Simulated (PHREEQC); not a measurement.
PHREEQC input (ion-association model, wateq4f.dat):

```
SOLUTION_SPECIES
  PO4-3 + 3H+ = H3PO4  # constants of phreeqc.dat
    -log_k 21.721
    -delta_h -10.1 kJ
SOLUTION 1
  temp 25
  units mmol/kgw
  pH 7 charge
  P 1.3
  Na 1.3
  As(5) 0.93
END
```

Output (species under 1e-08 mol/kgw left out):

```
Initial solution 1.

-----------------------------Solution composition------------------------------

	Elements           Molality       Moles

	As(5)             9.300e-04   9.300e-04
	Na                1.300e-03   1.300e-03
	P                 1.300e-03   1.300e-03

----------------------------Description of solution----------------------------

                                       pH  =   3.168      Charge balance
                                       pe  =   4.000
                        Activity of water  =   1.000
                 Ionic strength (mol/kgw)  =   2.011e-03
                       Mass of water (kg)  =   1.000e+00
                 Total alkalinity (eq/kg)  =  -9.300e-04
                       Temperature (°C)  =  25.00
                  Electrical balance (eq)  =   5.334e-17
 Percent error, 100*(Cat-|An|)/(Cat+|An|)  =   0.00
                               Iterations  =  10
                                  Total H  = 1.110178e+02
                                  Total O  = 5.551514e+01

----------------------------Distribution of species----------------------------

                                               Log       Log       Log    mole V
   Species          Molality    Activity  Molality  Activity     Gamma  cm³/mol

   H+              7.112e-04   6.789e-04    -3.148    -3.168    -0.020      0.00
   H2O             5.551e+01   9.999e-01     1.744    -0.000     0.000     18.07
As(5)         9.300e-04
   H2AsO4-         8.238e-04   7.838e-04    -3.084    -3.106    -0.022     (0)
   H3AsO4          1.061e-04   1.062e-04    -3.974    -3.974     0.000     (0)
   HAsO4-2         9.745e-08   7.988e-08    -7.011    -7.098    -0.086     (0)
Na            1.300e-03
   Na+             1.300e-03   1.237e-03    -2.886    -2.908    -0.021     (0)
P             1.300e-03
   H2PO4-          1.187e-03   1.130e-03    -2.926    -2.947    -0.021     (0)
   H3PO4           1.129e-04   1.130e-04    -3.947    -3.947     0.000     (0)
   HPO4-2          1.258e-07   1.034e-07    -6.900    -6.986    -0.085     (0)

------------------------------Saturation indices-------------------------------

  Phase               SI** log IAP   log K(298 K,   1 atm)

  As2O5(cr)       -16.18     -7.95    8.23  As2O5
  H2(g)           -14.34    -17.49   -3.15  H2
  H2O(g)           -1.51     -0.00    1.51  H2O
  O2(g)           -54.51    -57.41   -2.89  O2

**For a gas, SI = log10(fugacity). Fugacity = pressure * phi / 1 atm.
  For ideal gases, phi = 1.
```

This is a speciation only: nothing precipitates in the calculation. H3PO4, which wateq4f.dat lacks, is added to it with the constant of phreeqc.dat. Rows of some solids may be left out of the saturation table. The pe isn't typed and stays at its default of 4, so the indices of metals, sulfur and redox gases mean little.
